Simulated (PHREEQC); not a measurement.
Part of a PHREEQC output (Pitzer model, pitzer.dat) (species under 1e-09 mol/kgw left out):

```
Initial solution 1.

-----------------------------Solution composition------------------------------

	Elements           Molality       Moles

	B                 2.960e-02   2.960e-02
	Na                1.295e+00   1.295e+00
	S(6)              6.400e-01   6.400e-01

----------------------------Description of solution----------------------------

                                       pH  =   8.905      Charge balance
                                       pe  =   4.000
    Specific Conductance (µS/cm,  25°C)  = 64173
                        Density (g/cm³)  =   1.07480
                               Volume (L)  =   1.01723
                        Activity of water  =   0.977
                 Ionic strength (mol/kgw)  =   1.935e+00
                       Mass of water (kg)  =   1.000e+00
                 Total alkalinity (eq/kg)  =   1.480e-02
                       Temperature (°C)  =  25.00
                  Electrical balance (eq)  =   7.760e-10
 Percent error, 100*(Cat-|An|)/(Cat+|An|)  =   0.00
                               Iterations  =  14
                         Gamma iterations  =   4
                      Osmotic coefficient  =   0.67149
                         Density of water  =   0.99704
                                  Total H  = 1.111146e+02
                                  Total O  = 5.816908e+01

----------------------------Distribution of species----------------------------

                                                    MacInnes  MacInnes
                                MacInnes       Log       Log       Log    mole V
   Species          Molality    Activity  Molality  Activity     Gamma  cm³/mol

   OH-             1.440e-05   7.937e-06    -4.842    -5.100    -0.259     -0.72
   H+              2.891e-09   1.245e-09    -8.539    -8.905    -0.366      0.00
   H2O             5.551e+01   9.765e-01     1.744    -0.010     0.000     18.07
B             2.960e-02
   B(OH)4-         1.453e-02   5.378e-03    -1.838    -2.269    -0.432     (0)
   B(OH)3          1.438e-02   1.189e-02    -1.842    -1.925    -0.083     39.23
   B3O3(OH)4-      1.740e-04   4.198e-05    -3.760    -4.377    -0.617     (0)
   B4O5(OH)4-2     4.267e-05   1.017e-06    -4.370    -5.993    -1.623     (0)
Na            1.295e+00
   Na+             1.295e+00   6.282e-01     0.112    -0.202    -0.314      0.11
S(6)          6.400e-01
   SO4-2           6.400e-01   3.759e-02    -0.194    -1.425    -1.231     21.17
   HSO4-           8.281e-09   4.460e-09    -8.082    -8.351    -0.269     41.39

------------------------------Saturation indices-------------------------------

  Phase               SI** log IAP   log K(298 K,   1 atm)

  Borax            -2.81      9.65   12.46  Na2(B4O5(OH)4):8H2O
  Boric_acid,s     -1.89     -1.92   -0.03  B(OH)3
  H2O(g)           -1.51     -0.01    1.50  H2O
  Mirabilite       -0.69     -1.93   -1.24  Na2SO4:10H2O
  NaB5O8:5H2O      -6.80     -0.90    5.89  NaB5O8:5H2O
  NaBO2:4H2O       -2.82      6.75    9.57  NaBO2:4H2O
  Thenardite       -1.53     -1.83   -0.30  Na2SO4

**For a gas, SI = log10(fugacity). Fugacity = pressure * phi / 1 atm.
  For ideal gases, phi = 1.
```

Problem. What share of the B does its main species hold, and what mean charge does dissolved B carry?

Solution. B(OH)4- holds 49 % of the B; over all its species the charge per B is -0.50.

Precipitation was switched off in this run. In brines, pH and single-ion activities rest on the MacInnes convention. Rows of some solids may be left out of the saturation table. The pe isn't typed and stays at its default of 4, so the indices of metals, sulfur and redox gases mean little.
